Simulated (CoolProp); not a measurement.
A single-stage vapour-compression cycle with the fluid: evaporating at 252.15 K (dew point), condensing at 286.15 K (bubble point), superheat 8 K, subcooling 8 K, compressor efficiency 0.75, no pressure losses. The same conditions are run with several fluids, on thermodynamics alone (safety and materials aside).

Computed with CoolProp (reference Helmholtz-energy equation of state of each fluid (CH3F (R41): Lemmon 2006; isobutene: Lemmon 2005; sulfur hexafluoride: Guder 2009; R227EA: Lemmon 2016; R1234yf: Lemmon 2022; C3F8 (R218): Lemmon 2006)).

| fluid | cooling COP | pressure ratio | discharge temperature (K) | refrigerating effect (kJ/kg) | volumetric capacity (kJ/m³) |
|---|---|---|---|---|---|
| CH3F (R41) | 4.53 | 2.60 | 336.9 | 337 | 6990 |
| isobutene | 5.20 | 3.68 | 308.3 | 358 | 540 |
| sulfur hexafluoride | 4.65 | 2.64 | 298.3 | 76.7 | 3980 |
| R227EA | 5.05 | 3.75 | 293.3 | 111 | 749 |
| R1234yf | 5.07 | 3.31 | 300.4 | 150 | 1210 |
| C3F8 (R218) | 4.83 | 3.15 | 288.5 | 77.9 | 1440 |
